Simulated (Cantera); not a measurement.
A Cantera script and what it prints.

```python
import numpy as np
import cantera as ct

gas_names = """
    C CCL CCL2 CCL3 CCL4 CH CHCL CHCL3 CH2 CH2CL2 CH3 CH3CL CH4 C2 C2CL2 C2CL4 C2CL6 C2H C2HCL
    C2H2,acetylene C2H2,vinylidene C2H3,vinyl C2H4 C2H5 C2H6 C3 C3H3,propargyl C3H4,allene C3H4,propyne
    C3H4,cyclo- C3H5,allyl C3H6,propylene C3H6,cyclo- C3H7,n-propyl C3H7,i-propyl C3H8 C4 C4H2
    C4H4,1,3-cyclo- C4H6,butadiene C4H6,2-butyne C4H6,cyclo- C4H8,1-butene C4H8,cis2-buten
    C4H8,tr2-butene C4H8,isobutene C4H8,cyclo- C4H9,n-butyl C4H9,i-butyl C4H9,s-butyl C4H9,t-butyl
    C4H10,isobutane C4H10,n-butane C5 C5H6,1,3cyclo- C5H8,cyclo- C5H10,1-pentene C5H10,cyclo-
    C5H11,pentyl C5H11,t-pentyl C5H12,n-pentane C5H12,i-pentane CH3C(CH3)2CH3 C6H2 C6H5,phenyl C6H6
    C6H10,cyclo- C6H12,1-hexene C6H12,cyclo- C6H13,n-hexyl C7H7,benzyl C7H8 C7H14,1-heptene
    C7H15,n-heptyl C7H16,n-heptane C8H8,styrene C8H10,ethylbenz C8H16,1-octene C8H17,n-octyl
    C8H18,isooctane C8H18,n-octane C9H19,n-nonyl C10H8,naphthale C10H21,n-decyl C12H9,o-bipheny
    C12H10,bipheny CL CL2 H HCL H2 Si SiC SiC2 SiC4H12 SiCL SiCL2 SiCL3 SiCL4 SiH SiHCL3 SiH2 SiH2CL2
    SiH3 SiH3CL SiH4 Si2 Si2C Si3
""".split()
cond_names = """
    C(gr) C6H6(L) C7H8(L) C8H18(L),n-octa Si(cr) Si(L) SiC(b)
""".split()


def load(file, names, dense=False):
    # The tables refer to 1 bar. Condensed volumes are neglected.
    table = {s.name: s for s in ct.Species.list_from_file(file)}
    out = []
    for n in names:
        d = dict(table[n].input_data)
        d["thermo"] = dict(d["thermo"], **{"reference-pressure": 1e5})
        if dense:
            d["equation-of-state"] = {"model": "constant-volume", "density": "1e6 g/cm^3"}
        out.append(ct.Species.from_dict(d))
    return out


gas = ct.Solution(thermo="ideal-gas", species=load("nasa_gas.yaml", gas_names))
cond = {s.name: ct.Solution(thermo="fixed-stoichiometry", species=[s], name=s.name)
        for s in load("nasa_condensed.yaml", cond_names, dense=True)}
atoms = {
    '(CH3)2SiCl2': {'C': 2, 'H': 6, 'Si': 1, 'CL': 2},
    'CH4': {'C': 1, 'H': 4},
    'H2': {'H': 2},
}
top_T = {'C(gr)': 4500, 'SiC(b)': 3050}  # K; cautious upper limits of use, not melting points


def equilibrate(T, P, feed):
    n = {}
    for name, mol in feed.items():
        for a, k in atoms[name].items():
            n[a] = n.get(a, 0.0) + k * mol
    gas.TPX = T, P, n
    mass = sum(n.values()) * gas.mean_molecular_weight
    gas.equilibrate("TP")
    valid = [c for c in cond.values() if c.min_temp <= T <= top_T.get(c.name, c.max_temp)]
    mix = ct.Mixture([(gas, mass / gas.mean_molecular_weight)] + [(c, 0.0) for c in valid])
    mix.T, mix.P = T, P
    mix.equilibrate("TP", solver="vcs", rtol=1e-11, max_steps=5000)
    return mix


results = []
feed = {'(CH3)2SiCl2': 1, 'CH4': 0.042, 'H2': 660}  # mol
P = 11000  # Pa
for T in [1348, 1448, 1548, 1648, 1748, 1848, 1948, 2048, 2148, 2248, 2348, 2448, 2548]:
    mix = equilibrate(T, P, feed)
    results.append((T, P, feed, dict(zip(mix.species_names, mix.species_moles))))

top = {s: max(r[3][s] / sum(r[3][g] for g in gas_names) for r in results) for s in gas_names}
cols = sorted((s for s in top if top[s] > 0.0001), key=lambda s: -top[s])[:7]
seen = [c for c in cond_names if any(r[3].get(c, 0) > 1e-12 for r in results)]
print("log10 of partial pressures in bar; condensed amounts in mol")
print(f"{'T/K':>10s}" + "".join(f"{s[:9]:>10s}" for s in cols + seen))
for T, P, feed, n in results:
    ng = sum(n[g] for g in gas_names)
    print(f"{T:10.4g}" + "".join(f"{np.log10(max(n[s] / ng * P / 1e5, 1e-99)):10.3f}" for s in cols)
          + "".join(f"{n.get(c, 0):10.4g}" for c in seen))
```

Output:

```
log10 of partial pressures in bar; condensed amounts in mol
       T/K        H2         H       HCL C2H2,acet        Si       CH4        CL     C(gr)    SiC(b)
      1348    -0.960    -6.116    -3.480    -6.880   -12.150    -4.154    -8.714    0.6174    0.9999
      1448    -0.960    -5.515    -3.480    -6.283   -10.763    -4.397    -8.124    0.7934    0.9999
      1548    -0.960    -4.992    -3.480    -5.764    -9.556    -4.608    -7.609    0.8719    0.9998
      1648    -0.960    -4.530    -3.480    -5.310    -8.498    -4.793    -7.156     0.885    0.9996
      1748    -0.960    -4.121    -3.480    -4.908    -7.562    -4.957    -6.754    0.8253    0.9991
      1848    -0.961    -3.756    -3.481    -4.550    -6.728    -5.103    -6.395    0.6544     0.997
      1948    -0.962    -3.428    -3.482    -4.230    -5.981    -5.234    -6.073    0.3023    0.9883
      2048    -0.963    -3.132    -3.484    -4.057    -5.250    -5.410    -5.783         0    0.9468
      2148    -0.966    -2.863    -3.488    -3.988    -4.545    -5.614    -5.521         0    0.7506
      2248    -0.971    -2.619    -3.494    -3.819    -3.959    -5.750    -5.283         0   0.05374
      2348    -0.977    -2.397    -3.502    -3.805    -3.891    -5.946    -5.066         0         0
      2448    -0.987    -2.195    -3.513    -3.806    -3.869    -6.139    -4.869         0         0
      2548    -1.002    -2.010    -3.530    -3.813    -3.860    -6.326    -4.691         0         0
```

Equilibrium computed with Cantera from the NASA thermochemical tables; the gas is ideal and each condensed phase is pure. The feed counts by its element totals alone. The tables' values for SiCl are old estimates; treat these amounts as uncertain. Gases not in the tables: Si2H6 and higher silanes.
